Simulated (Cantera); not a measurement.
Input: 1 mol CO, 0.05 mol NH₃, 3.2 mol H₂, at 23.0 bar.

Cantera equilibrium calculation (NASA polynomials, part measured and part estimated; ideal gas, pure solids and liquids). Candidate condensed phases: C, C₆H₆, C₇H₈, C₈H₁₈, H₂O; 136 gas species. Equilibrium is a limit: real reactors are often held back by kinetics, nucleation or transport.

x: gas mole fraction; nothing condenses.

```csv
T (K),x H₂,x CO,x H,x N₂,x CH₄,x H₂O
1823,0.757,0.230,7.86e-5,0.00576,0.00312,(withheld)
1923,0.758,0.231,0.000171,0.00572,0.00205,(withheld)
2023,0.759,0.231,0.000345,0.00567,0.00137,(withheld)
2123,0.759,0.232,0.000652,0.00564,0.000920,(withheld)
2223,0.759,0.232,0.00116,0.00560,0.000617,(withheld)
2323,0.759,0.232,0.00198,0.00557,0.000414,0.00103
2423,0.758,0.231,0.00322,0.00555,0.000281,0.000958
2523,0.756,0.231,0.00504,0.00552,0.000193,0.000910
2623,0.754,0.231,0.00763,0.00550,0.000135,0.000878
2723,0.751,0.231,0.0112,0.00548,9.59e-5,0.000856
```

Complete the blanks.


- 1823, x H₂O: 0.00309
- 1923, x H₂O: 0.00220
- 2023, x H₂O: 0.00167
- 2123, x H₂O: 0.00135
- 2223, x H₂O: 0.00115
